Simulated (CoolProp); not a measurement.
The fluid at 462.01 K and 1.13 MPa is throttled through a valve to 0.554 MPa with no heat exchange. The same conditions are run with several fluids, on thermodynamics alone (safety and materials aside).

Values from CoolProp's reference Helmholtz-energy equation of state of each fluid (R1336mzz(Z): McLinden 2020; R22: Kamei 1995; CHF3 (R23): Penoncello 2003; R21: Platzer 1990; propane: Lemmon 2009). The equations of Platzer and Polt are older, rougher fits.

Q: Rank R1336mzz(Z), R22, CHF3 (R23), R21, propane by temperature change (K), highest first.

A: CHF3 (R23) (-2.2), propane (-2.9), R22 (-3.7), R1336mzz(Z) (-5.6), R21 (-6.6)

| fluid | final density (kg/m³) |
|---|---|
| R1336mzz(Z) | 25.6 |
| R22 | 12.8 |
| CHF3 (R23) | 10.2 |
| R21 | 15.6 |
| propane | 6.54 |
